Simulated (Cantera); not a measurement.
Input (Python, Cantera) and output of one run.

```python
import numpy as np
import cantera as ct

gas_names = """
    H2O2
""".split()
cond_names = """
    LiOH(s) LiOH(L) Li(cr) Li(L)
""".split()


# ... load() reads the species with a 1 bar reference pressure and builds the phases ...
species = {s.name: s for s in load("nasa_gas.yaml", gas_names) + load("nasa_condensed.yaml", cond_names)}
# Each term lists the table entries of one substance; the one whose range holds T is used.
reactions = {
    '2 LiOH = 2 Li + H2O2(g)':
        [(-2, ['LiOH(s)', 'LiOH(L)']), (2, ['Li(cr)', 'Li(L)']), (1, ['H2O2'])],
}


def pick(names, T):
    return next(species[n] for n in names if species[n].thermo.min_temp <= T <= species[n].thermo.max_temp)


results = []
for label, terms in reactions.items():
    print(label)
    print("     T/K   dH/kJ  dS/(J/K)   dG/kJ   log10 K")
    for T in [1025, 1175, 1325, 1475, 1625, 1775, 1925, 2075]:
        used = [(nu, pick(names, T)) for nu, names in terms]
        dH = sum(nu * s.thermo.h(T) for nu, s in used) / 1e6
        dS = sum(nu * s.thermo.s(T) for nu, s in used) / 1e3
        dG = dH - T * dS / 1e3
        logK = -dG * 1e6 / (ct.gas_constant * T * np.log(10))
        results.append((label, T, dH, dS, dG, logK, [s.name for _, s in used]))
        print(f"{T:8g} {dH:8.1f} {dS:8.1f} {dG:8.1f} {logK:8.2f}")
```

Output:

```
2 LiOH = 2 Li + H2O2(g)
     T/K   dH/kJ  dS/(J/K)   dG/kJ   log10 K
    1025    773.2    129.5    640.5   -32.64
    1175    765.4    122.3    621.6   -27.63
    1325    757.8    116.3    603.7   -23.80
    1475    750.7    111.2    586.7   -20.78
    1625    743.9    106.8    570.4   -18.33
    1775    737.5    103.0    554.6   -16.32
    1925    731.4     99.7    539.4   -14.64
    2075    725.7     96.9    524.7   -13.21
```

Cantera with NASA thermochemical tables; ideal gases at 1 bar, condensed phases pure. Condensed species are held in their standard states even where they would react or evaporate.
